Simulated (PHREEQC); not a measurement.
PHREEQC input (Pitzer model, pitzer.dat):

```
SOLUTION 1
  temp 25
  units mol/kgw
  pH 7 charge
  S(6) 1.5
  Mg 1.5
  B 0.1
  Na 0.05
END
```

Output:

```
Initial solution 1.

-----------------------------Solution composition------------------------------

	Elements           Molality       Moles

	B                 1.000e-01   1.000e-01
	Mg                1.500e+00   1.500e+00
	Na                5.000e-02   5.000e-02
	S(6)              1.500e+00   1.500e+00

----------------------------Description of solution----------------------------

                                       pH  =   7.914      Charge balance
                                       pe  =   4.000
    Specific Conductance (µS/cm,  25°C)  = 43278
                        Density (g/cm³)  =   1.16740
                               Volume (L)  =   1.01813
                        Activity of water  =   0.968
                 Ionic strength (mol/kgw)  =   5.992e+00
                       Mass of water (kg)  =   1.000e+00
                 Total alkalinity (eq/kg)  =   5.000e-02
                       Temperature (°C)  =  25.00
                  Electrical balance (eq)  =   3.555e-11
 Percent error, 100*(Cat-|An|)/(Cat+|An|)  =   0.00
                               Iterations  =  19
                         Gamma iterations  =   5
                      Osmotic coefficient  =   0.58466
                         Density of water  =   0.99704
                                  Total H  = 1.113435e+02
                                  Total O  = 6.184675e+01

----------------------------Distribution of species----------------------------

                                                    MacInnes  MacInnes
                                MacInnes       Log       Log       Log    mole V
   Species          Molality    Activity  Molality  Activity     Gamma  cm³/mol

   OH-             6.282e-06   8.039e-07    -5.202    -6.095    -0.893      4.70
   H+              1.597e-08   1.218e-08    -7.797    -7.914    -0.117      0.00
   H2O             5.551e+01   9.677e-01     1.744    -0.014     0.000     18.07
B             1.000e-01
   B(OH)3          4.502e-02   4.719e-02    -1.347    -1.326     0.020     39.23
   MgB(OH)4+       2.940e-02   1.324e-02    -1.532    -1.878    -0.346     (0)
   B(OH)4-         1.705e-02   2.162e-03    -1.768    -2.665    -0.897     (0)
   B3O3(OH)4-      1.585e-03   2.731e-04    -2.800    -3.564    -0.764     (0)
   B4O5(OH)4-2     9.426e-04   2.708e-06    -3.026    -5.567    -2.542     (0)
Mg            1.500e+00
   Mg+2            1.471e+00   2.444e-01     0.167    -0.612    -0.779    -17.78
   MgB(OH)4+       2.940e-02   1.324e-02    -1.532    -1.878    -0.346     (0)
   MgOH+           6.692e-05   3.013e-05    -4.174    -4.521    -0.346     (0)
Na            5.000e-02
   Na+             5.000e-02   3.666e-02    -1.301    -1.436    -0.135      1.25
S(6)          1.500e+00
   SO4-2           1.500e+00   2.092e-02     0.176    -1.679    -1.856     26.32
   HSO4-           3.321e-08   2.428e-08    -7.479    -7.615    -0.136     42.04

------------------------------Saturation indices-------------------------------

  Phase               SI** log IAP   log K(298 K,   1 atm)

  Borax            -4.88      7.58   12.46  Na2(B4O5(OH)4):8H2O
  Boric_acid,s     -1.30     -1.33   -0.03  B(OH)3
  Brucite          -1.92    -12.80  -10.88  Mg(OH)2
  Epsomite         -0.54     -2.39   -1.85  MgSO4:7H2O
  H2O(g)           -1.52     -0.01    1.50  H2O
  Hexahydrite      -0.81     -2.38   -1.57  MgSO4:6H2O
  Kieserite        -2.04     -2.31   -0.27  MgSO4:H2O
  Leonhardite      -1.46     -2.35   -0.89  MgSO4:4H2O
  Mirabilite       -3.45     -4.69   -1.24  Na2SO4:10H2O
  NaB5O8:5H2O      -6.02     -0.12    5.89  NaB5O8:5H2O
  NaBO2:4H2O       -4.46      5.11    9.57  NaBO2:4H2O
  Pentahydrite     -1.08     -2.36   -1.28  MgSO4:5H2O
  Thenardite       -4.25     -4.55   -0.30  Na2SO4

**For a gas, SI = log10(fugacity). Fugacity = pressure * phi / 1 atm.
  For ideal gases, phi = 1.
```

This is a speciation only: nothing precipitates in the calculation. In brines, pH and single-ion activities rest on the MacInnes convention. Rows of some solids may be left out of the saturation table. The pe isn't typed and stays at its default of 4, so the indices of metals, sulfur and redox gases mean little.
